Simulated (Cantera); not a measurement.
A closed system holds: 1 mol Ti, 0.58 mol CH4, 1.4 mol N2, equilibrated at 1202 °C and 0.0133 bar.

These are equilibrium values from Cantera (NASA tables, ideal gas, pure condensed phases), not measurements of a reactor. Candidate condensed phases: C, C6H6, C7H8, C8H18, Ti, TiC, TiN; 93 gas species. TiN: taken at fixed stoichiometry. Kinetics and transport are ignored.

Base state: H2 0.563, N2 0.437, HCN 0.000438, H 8.43e-5, CH4 1.23e-5 (mole fractions); condensed: C(graphite) + TiN(s).

What changes in the equilibrium state with this change: pressure from 0.0133 bar to 0.000100 bar?


```tsv
species	before	after
N2	0.437	0.506
H2	0.563	0.493
H	8.43e-5	0.000911
CH4	1.23e-5	6.86e-9
HCN	0.000438	4.28e-5
C(graphite), mol	0.579	0
TiN(s), mol	1.00	0.420
TiC(s), mol	0	0.580
```
Mutual solubility and eutectic melting of coexisting phases are not modelled. TiN, TiC: taken at fixed stoichiometry. Condensed phases not in the tables: solid solutions among these carbides, nitrides and lower oxides.

What changes in the equilibrium state with this change: pressure from 0.0133 bar to 0.00230 bar?


| species | before | after |
|---|---|---|
| N2 | 0.437 | 0.506 |
| H2 | 0.563 | 0.493 |
| HCN | 0.000438 | 0.000206 |
| CH4 | 1.23e-5 | 7.58e-7 |
| H | 8.43e-5 | 0.000190 |
| C(graphite), mol | 0.579 | 0 |
| TiN(s), mol | 1.00 | 0.420 |
| TiC(s), mol | 0 | 0.580 |
Mutual solubility and eutectic melting of coexisting phases are not modelled. TiN, TiC: taken at fixed stoichiometry. Condensed phases not in the tables: solid solutions among these carbides, nitrides and lower oxides.

What changes in the equilibrium state with this change: temperature from 1202 °C to 1500 °C?


```csv
species,before,after
N2,0.437,0.506
H2,0.563,0.492
H,8.43e-5,0.00173
CH4,1.23e-5,4.08e-7
HNC,6.81e-6,1.43e-5
HCN,0.000438,0.000401
"C(graphite), mol",0.579,0
"TiN(s), mol",1.00,0.421
"TiC(s), mol",0,0.579
```
Mutual solubility and eutectic melting of coexisting phases are not modelled. TiN, TiC: taken at fixed stoichiometry. Condensed phases not in the tables: solid solutions among these carbides, nitrides and lower oxides.
